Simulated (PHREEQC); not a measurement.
Part of a PHREEQC output (ion-association model, wateq4f.dat) (species under 1e-09 mol/kgw left out):

```
Initial solution 1.

-----------------------------Solution composition------------------------------

	Elements           Molality       Moles

	Cl                2.640e-03   2.640e-03
	Mn(2)             3.200e-03   3.200e-03
	Na                7.400e-04   7.400e-04
	Ni                9.500e-04   9.500e-04
	S(6)              3.200e-03   3.200e-03

----------------------------Description of solution----------------------------

                                       pH  =   6.812      Charge balance
                                       pe  =   4.000
                        Activity of water  =   1.000
                 Ionic strength (mol/kgw)  =   1.432e-02
                       Mass of water (kg)  =   1.000e+00
                 Total alkalinity (eq/kg)  =   1.644e-18
                       Temperature (°C)  =   5.00
                  Electrical balance (eq)  =   1.404e-14
 Percent error, 100*(Cat-|An|)/(Cat+|An|)  =   0.00
                               Iterations  =   4
                                  Total H  = 1.110124e+02
                                  Total O  = 5.551902e+01

----------------------------Distribution of species----------------------------

                                               Log       Log       Log    mole V
   Species          Molality    Activity  Molality  Activity     Gamma  cm³/mol

   H+              1.704e-07   1.541e-07    -6.769    -6.812    -0.044      0.00
   OH-             1.355e-08   1.202e-08    -7.868    -7.920    -0.052     (0)
   H2O             5.551e+01   9.998e-01     1.744    -0.000     0.000     18.02
Cl            2.640e-03
   Cl-             2.617e-03   2.323e-03    -2.582    -2.634    -0.052     (0)
   MnCl+           1.921e-05   1.714e-05    -4.716    -4.766    -0.050     (0)
   NiCl+           3.318e-06   2.952e-06    -5.479    -5.530    -0.051     (0)
   NiCl2           2.482e-08   2.490e-08    -7.605    -7.604     0.001     (0)
   MnCl2           1.732e-08   1.738e-08    -7.761    -7.760     0.001     (0)
Mn(2)         3.200e-03
   Mn+2            2.817e-03   1.812e-03    -2.550    -2.742    -0.192     (0)
   MnSO4           3.634e-04   3.646e-04    -3.440    -3.438     0.001     (0)
   MnCl+           1.921e-05   1.714e-05    -4.716    -4.766    -0.050     (0)
   MnOH+           5.900e-08   5.264e-08    -7.229    -7.279    -0.050     (0)
   MnCl2           1.732e-08   1.738e-08    -7.761    -7.760     0.001     (0)
Na            7.400e-04
   Na+             7.345e-04   6.545e-04    -3.134    -3.184    -0.050     (0)
   NaSO4-          5.460e-06   4.879e-06    -5.263    -5.312    -0.049     (0)
Ni            9.500e-04
   Ni+2            8.072e-04   5.060e-04    -3.093    -3.296    -0.203     (0)
   NiSO4           1.393e-04   1.398e-04    -3.856    -3.855     0.001     (0)
   NiCl+           3.318e-06   2.952e-06    -5.479    -5.530    -0.051     (0)
   NiOH+           1.129e-07   1.004e-07    -6.947    -6.998    -0.051     (0)
   NiCl2           2.482e-08   2.490e-08    -7.605    -7.604     0.001     (0)
   Ni(SO4)2-2      2.454e-08   1.538e-08    -7.610    -7.813    -0.203     (0)
   Ni(OH)2         2.124e-09   2.131e-09    -8.673    -8.671     0.001     (0)
S(6)          3.200e-03
   SO4-2           2.692e-03   1.704e-03    -2.570    -2.769    -0.199     (0)
   MnSO4           3.634e-04   3.646e-04    -3.440    -3.438     0.001     (0)
   NiSO4           1.393e-04   1.398e-04    -3.856    -3.855     0.001     (0)
   NaSO4-          5.460e-06   4.879e-06    -5.263    -5.312    -0.049     (0)
   Ni(SO4)2-2      2.454e-08   1.538e-08    -7.610    -7.813    -0.203     (0)
   HSO4-           1.926e-08   1.715e-08    -7.715    -7.766    -0.050     (0)

------------------------------Saturation indices-------------------------------

  Phase               SI** log IAP   log K(278 K,   1 atm)

  Birnessite      -11.09     32.51   43.60  MnO2
  Bunsenite        -3.38     10.33   13.71  NiO
  H2(g)           -21.62    -24.68   -3.06  H2
  H2O(g)           -2.06     -0.00    2.06  H2O
  Halite           -7.35     -5.82    1.53  NaCl
  Hausmannite     -12.06     54.27   66.33  Mn3O4
  Manganite        -3.65     21.69   25.34  MnOOH
  Mirabilite       -7.02     -9.14   -2.11  Na2SO4:10H2O
  MnCl2:4H2O       -9.80     -8.01    1.79  MnCl2:4H2O
  MnSO4            -9.00     -5.51    3.48  MnSO4
  Morenosite       -3.55     -6.06   -2.51  NiSO4:7H2O
  Ni(OH)2           1.13     10.33    9.20  Ni(OH)2
  Ni4(OH)6SO4      -7.08     24.92   32.00  Ni4(OH)6SO4
  Nsutite         -10.06     32.51   42.56  MnO2
  O2(g)           -47.22    -49.93   -2.71  O2
  Pyrochroite      -4.32     10.88   15.20  Mn(OH)2
  Pyrolusite      -12.30     32.51   44.81  MnO2
  Retgersite       -3.97     -6.06   -2.10  NiSO4:6H2O
  Thenardite       -8.99     -9.14   -0.15  Na2SO4

**For a gas, SI = log10(fugacity). Fugacity = pressure * phi / 1 atm.
  For ideal gases, phi = 1.
```

### Question
What share of the S does its main species hold, and what mean charge does dissolved S carry?

### Answer
SO4-2 holds 84 % of the S; over all its species the charge per S is -1.68.

No solid was allowed to form. In wateq4f.dat the enthalpy of Ni(OH)2 has the wrong sign, so its saturation index can't be trusted away from 25 °C. Constants without temperature data keep their 25 °C values here. Rows of some solids may be left out of the saturation table. The pe isn't typed and stays at its default of 4, so the indices of metals, sulfur and redox gases mean little. Solids whose constants lack an enthalpy keep their 25 °C log K in the table.
